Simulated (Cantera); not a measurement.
## Equilibrium for carbothermic reduction: CuO + CO + N2 + CH4

Feed: 1 mol CuO, 5.4 mol CO, 6.5 mol N2, 5.4 mol CH4.

Equilibrium computed with Cantera from the NASA thermochemical tables; the gas is ideal and each condensed phase is pure. Candidate condensed phases: C, C6H6, C7H8, C8H18, Cu, CuO, Cu(OH)2, Cu2O, H2O; 139 gas species. Equilibrium is a limit: real reactors are often held back by kinetics, nucleation or transport.

Stable condensed phases:

```
T in K \ P in Pa
              10      32     100     320    1000    3200   10000   32000  100000  320000 1000000
   2250        A       A       A       A       A       A       A       A       B       B       B
   2150        A       A       A       A       A       A       A       A       B       B       B
   2050        A       A       A       A       A       A       A       B       B       B       B
   1950        A       A       A       A       A       A       B       B       B       B       B
   1850        A       A       A       A       A       B       B       B       B       B       B
   1750        A       A       A       A       B       B       B       B       B       B       B
   1650        A       A       A       B       B       B       B       B       B       B       B
   1550        A       A       B       B       B       B       B       B       B       B       B
   1450        B       B       B       B       B       B       B       B       B       B       B
   1350        B       B       B       B       B       B       B       B       B       B       B
   1250        B       B       B       B       B       B       B       B       B       B       B
   1150        B       B       B       B       B       B       B       B       B       B       B
```

A: C; B: C + Cu.
